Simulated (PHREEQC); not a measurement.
Polishing slurry liquid (model solution)

Make-up at 25 °C: 8.6 mmol/kgw NH3 and 0.76 mmol/kgw H4SiO4. Closed to the air; pH follows from the charge balance.

Equilibrium calculation in PHREEQC: ion-association model, wateq4f.dat.

Problem. Give the saturation index SI = log(IAP/K) of Quartz (SiO2), Chalcedony (SiO2), SiO2(a) (SiO2), before anything precipitates. Which could form?

Solution. Quartz +0.28; Chalcedony -0.15; SiO2(a) -0.99. Supersaturated: Quartz. (pH 10.27.)

A positive SI says that a solid can form, not how fast.
